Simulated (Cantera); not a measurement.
A Cantera script and its output.

```python
import numpy as np
import cantera as ct

gas = ct.Solution("gri30.yaml")
gas.TPX = 1323, 230000, {'C2H4': 0.025, 'O2': 0.0032, 'N2': 1}
reactor = ct.IdealGasConstPressureReactor(gas, energy="off", clone=False)
net = ct.ReactorNet([reactor])
net.rtol, net.atol = 1e-08, 1e-18
show = ['C2H4', 'O2', 'CH2O', 'CH2CO', 'HCO', 'H2', 'CH2']
times = np.geomspace(4e-05, 30, 13)

steps = ct.SolutionArray(gas, extra=["t"])
rows = []
print(f"{'t/s':>10s}{'T/K':>9s}{'P/Pa':>11s}" + "".join(f"{s:>11s}" for s in show))
for t in times:
    while net.time < t:
        t_next = net.step()
        steps.append(gas.state, t=t_next)
    rows.append([np.interp(t, steps.t, y) for y in (steps.T, steps.P, *steps(*show).X.T)])
    print(f"{t:10.3e}{rows[-1][0]:9.1f}{rows[-1][1]:11.4g}" + "".join(f"{x:11.3e}" for x in rows[-1][2:]))
rate = np.gradient(steps.T, steps.t)
print("integrator steps:", len(steps.t))
if steps.T.max() > steps.T[0] + 200:
    print(f"time of steepest temperature rise: {steps.t[rate.argmax()]:.4e} s")
gas.TPX = 1323, 230000, {'C2H4': 0.025, 'O2': 0.0032, 'N2': 1}
gas.equilibrate("TP")
print(f"equilibrium (TP): T = {gas.T:.1f} K  " + "  ".join(f"{s} {gas[s].X[0]:.3e}" for s in show))
```

Result:

```
       t/s      T/K       P/Pa       C2H4         O2       CH2O      CH2CO        HCO         H2        CH2
 4.000e-05   1323.0    2.3e+05  2.431e-02  3.112e-03  1.273e-09  2.947e-09  4.468e-11  4.037e-07  5.362e-14
 1.235e-04   1323.0    2.3e+05  2.431e-02  3.110e-03  5.480e-07  1.273e-06  1.590e-08  4.730e-06  4.547e-11
 3.813e-04   1323.0    2.3e+05  2.049e-02  1.648e-03  2.024e-04  6.530e-04  6.946e-07  2.953e-03  7.707e-07
 1.177e-03   1323.0    2.3e+05  1.691e-02  5.793e-04  8.960e-05  6.891e-04  8.726e-08  6.319e-03  2.270e-07
 3.634e-03   1323.0    2.3e+05  1.399e-02  1.876e-04  2.403e-05  4.672e-04  1.053e-08  9.071e-03  5.091e-08
 1.122e-02   1323.0    2.3e+05  1.079e-02  4.966e-05  4.464e-06  2.085e-04  1.080e-09  1.199e-02  1.056e-08
 3.464e-02   1323.0    2.3e+05  7.407e-03  1.041e-05  6.372e-07  4.642e-05  1.039e-10  1.511e-02  1.561e-09
 1.069e-01   1323.0    2.3e+05  4.523e-03  1.680e-06  7.244e-08  3.594e-06  2.018e-11  1.783e-02  1.108e-10
 3.302e-01   1323.0    2.3e+05  2.496e-03  1.099e-07  3.871e-09  1.914e-07  1.134e-11  1.975e-02  9.555e-12
 1.019e+00   1323.0    2.3e+05  1.819e-03  2.814e-10  3.480e-10  1.255e-07  9.813e-12  2.030e-02  6.389e-12
 3.147e+00   1323.0    2.3e+05  1.769e-03  2.008e-17  3.480e-10  1.225e-07  9.278e-12  2.008e-02  6.310e-12
 9.717e+00   1323.0    2.3e+05  1.700e-03  1.332e-18  3.687e-10  1.160e-07  8.246e-12  1.947e-02  6.233e-12
 3.000e+01   1323.0    2.3e+05  1.571e-03  1.147e-18  4.007e-10  1.043e-07  6.878e-12  1.832e-02  6.131e-12
integrator steps: 2011
equilibrium (TP): T = 1323.0 K  C2H4 4.773e-04  O2 2.795e-28  CH2O 1.365e-10  CH2CO 3.872e-09  HCO 7.639e-12  H2 2.100e-02  CH2 2.354e-12
```

Cantera simulation using GRI-Mech 3.0 (53 species, 325 reactions); the numbers are that mechanism's predictions, not measurements. GRI-Mech 3.0 was tuned for natural gas; its chemistry of ethylene as a main component is partial and can be far from experiment. GRI-Mech 3.0 stops at C3 and has no aromatics, soot or wall deposition, so with more carbon than oxygen in the feed, carbon stays in small species such as C2H2 where larger ones or solid carbon would form.
